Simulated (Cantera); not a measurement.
Charge: 1 mol Si, 7.2 mol HBr, 0.66 mol N₂, at 1450 K and 10.0 mbar.

Cantera equilibrium calculation (NASA polynomials, part measured and part estimated; ideal gas, pure solids and liquids). Candidate condensed phases: Br₂, Si, Si₃N₄; 28 gas species. The tables' values for SiBr₃ are old estimates; treat these amounts as uncertain. The numbers say what is thermodynamically allowed, not how fast it happens.

Base state: HBr 0.600, H₂ 0.167, SiBr₂ 0.0955, N₂ 0.0857, SiBr₄ 0.0240, Br 0.0169, SiBr₃ 0.0101, SiHBr₃ 0.000359 (mole fractions); condensed: gas only.

**Question.** What changes in the equilibrium state with this change: N₂ from 0.66 to 64 mol?

**Answer.** 
```tsv
species	before	after
N₂	0.0857	0.896
HBr	0.600	0.0696
H₂	0.167	0.0157
SiBr₄	0.0240	0.000397
SiBr₃	0.0101	0.000441
SiBr₂	0.0955	0.0110
Br	0.0169	0.00642
SiHBr₃	0.000359	4.80e-6
Br₂	5.57e-5	8.00e-6
H	3.87e-5	1.18e-5
Si₃N₄(s), mol	0	0.0515
```
N₂ is the only nitrogen source here; it is nearly inert below about 1500 K, so the nitride shown seldom forms there in practice.
